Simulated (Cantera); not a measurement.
A freely propagating, adiabatic, planar premixed flame of C2H6 : O2 : N2 = 1 : 4.49 : 16.9 (molar parts), unburnt at 598 K and 0.660 bar; mixture-averaged transport, grid criteria slope 0.08 and curve 0.16, no radiation.

Detailed kinetics in Cantera: GRI-Mech 3.0 (53 species, 325 reactions). Burning velocities carry a grid error of a few per cent, more on coarse grids.

### Question
What does this change do: 0.9 parts H2 added?

### Answer
```tsv
quantity	before	after
laminar burning velocity	124 cm/s	166 cm/s
thermal thickness	0.468 mm	0.402 mm
peak x(CO)	0.0494	0.0527
peak x(CH2CO)	0.000795	0.000641
peak x(HCN)	9.92e-7	1.87e-6
peak x(OH)	0.00925	0.0115
```
